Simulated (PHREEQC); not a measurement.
Model water analysis in mg/L, 25 °C, pH 2.98, pe 9: Na 130; K 325; Ca 267; Mg 552; Cl 863; S(6) as SO4 2400; Mn(2) 0.877; Zn 5.34; Fe(3) 1.65.

Na is adjusted to close the charge balance.
Valence states are taken as typed.

Computed with PHREEQC (ion-association model, phreeqc.dat).

Problem. Give the saturation index SI = log(IAP/K) of Hematite (Fe2O3), Halite (NaCl), Jarosite-K (KFe3(SO4)2(OH)6), Sylvite (KCl), before anything precipitates. Which could form?

Solution. Hematite +8.74; Halite -5.70; Jarosite-K +0.65; Sylvite -4.83. Supersaturated: Hematite, Jarosite-K. (pH 2.98.)

A positive SI says that a solid can form, not how fast.
